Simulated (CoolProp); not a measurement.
The fluid at 317.5 K and 0.362 MPa is compressed adiabatically to 2.85 MPa with isentropic efficiency 0.85. The same conditions are run with several fluids, on thermodynamics alone (safety and materials aside).

Values from CoolProp's reference Helmholtz-energy equation of state of each fluid (cyclopropane: Polt 1992; CHF3 (R23): Penoncello 2003; C2F6 (R116): Lemmon 2006). The equations of Platzer and Polt are older, rougher fits.

```csv
fluid,work (kJ/kg),final temperature (K),final density (kg/m³)
cyclopropane,159,429.1,…
CHF3 (R23),104,…,…
C2F6 (R116),47.0,…,…
```

Task: What belongs in the gaps?

Result: 
- cyclopropane, final density (kg/m³): 39.6
- CHF3 (R23), final temperature (K): 449.4
- CHF3 (R23), final density (kg/m³): 55.9
- C2F6 (R116), final temperature (K): 384.1
- C2F6 (R116), final density (kg/m³): 140
